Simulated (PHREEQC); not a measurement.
Part of a PHREEQC output (ion-association model, wateq4f.dat) (species under 1e-09 mol/kgw left out):

```
Initial solution 1.

-----------------------------Solution composition------------------------------

	Elements           Molality       Moles

	K                 4.200e-03   4.200e-03
	Ni                3.800e-03   3.800e-03
	P                 5.800e-03   5.800e-03
	S(6)              3.800e-03   3.800e-03

----------------------------Description of solution----------------------------

                                       pH  =   3.095      Charge balance
                                       pe  =   4.000
                        Activity of water  =   1.000
                 Ionic strength (mol/kgw)  =   1.747e-02
                       Mass of water (kg)  =   1.000e+00
                 Total alkalinity (eq/kg)  =  -1.600e-03
                       Temperature (°C)  =  25.00
                  Electrical balance (eq)  =  -2.609e-14
 Percent error, 100*(Cat-|An|)/(Cat+|An|)  =  -0.00
                               Iterations  =   9
                                  Total H  = 1.110256e+02
                                  Total O  = 5.554462e+01

----------------------------Distribution of species----------------------------

                                               Log       Log       Log    mole V
   Species          Molality    Activity  Molality  Activity     Gamma  cm³/mol

   H+              8.979e-04   8.030e-04    -3.047    -3.095    -0.048      0.00
   H2O             5.551e+01   9.997e-01     1.744    -0.000     0.000     18.07
K             4.200e-03
   K+              4.149e-03   3.628e-03    -2.382    -2.440    -0.058     (0)
   KSO4-           5.111e-05   4.507e-05    -4.292    -4.346    -0.055     (0)
   KHPO4-          2.874e-09   2.534e-09    -8.542    -8.596    -0.055     (0)
Ni            3.800e-03
   Ni+2            3.158e-03   1.870e-03    -2.501    -2.728    -0.227     (0)
   NiSO4           6.421e-04   6.447e-04    -3.192    -3.191     0.002     (0)
   Ni(SO4)2-2      1.034e-07   6.121e-08    -6.986    -7.213    -0.227     (0)
P             5.800e-03
   H2PO4-          5.254e-03   4.633e-03    -2.280    -2.334    -0.055     (0)
   H3PO4           5.456e-04   5.478e-04    -3.263    -3.261     0.002     (0)
   HPO4-2          5.966e-07   3.582e-07    -6.224    -6.446    -0.222     (0)
   KHPO4-          2.874e-09   2.534e-09    -8.542    -8.596    -0.055     (0)
S(6)          3.800e-03
   SO4-2           2.949e-03   1.768e-03    -2.530    -2.753    -0.222     (0)
   NiSO4           6.421e-04   6.447e-04    -3.192    -3.191     0.002     (0)
   HSO4-           1.572e-04   1.380e-04    -3.804    -3.860    -0.056     (0)
   KSO4-           5.111e-05   4.507e-05    -4.292    -4.346    -0.055     (0)
   Ni(SO4)2-2      1.034e-07   6.121e-08    -6.986    -7.213    -0.227     (0)

------------------------------Saturation indices-------------------------------

  Phase               SI** log IAP   log K(298 K,   1 atm)

  Bunsenite        -8.99      3.46   12.45  NiO
  H2(g)           -14.19    -17.34   -3.15  H2
  H2O(g)           -1.51     -0.00    1.51  H2O
  Morenosite       -3.12     -5.48   -2.36  NiSO4:7H2O
  Ni(OH)2          -7.34      3.46   10.80  Ni(OH)2
  Ni3(PO4)2        -8.28    -39.58  -31.30  Ni3(PO4)2
  Ni4(OH)6SO4     -27.09      4.91   32.00  Ni4(OH)6SO4
  O2(g)           -54.81    -57.70   -2.89  O2
  Retgersite       -3.44     -5.48   -2.04  NiSO4:6H2O

**For a gas, SI = log10(fugacity). Fugacity = pressure * phi / 1 atm.
  For ideal gases, phi = 1.
```

Q: What share of the S does its main species hold, and what mean charge does dissolved S carry?

A: SO4-2 holds 78 % of the S; over all its species the charge per S is -1.61.

Precipitation was switched off in this run. Complexes and solids missing from the database can't appear. H3PO4, which wateq4f.dat lacks, is added to it with the constant of phreeqc.dat. The database has no phosphate complexes of Ni. Rows of some solids may be left out of the saturation table. The pe isn't typed and stays at its default of 4, so the indices of metals, sulfur and redox gases mean little.
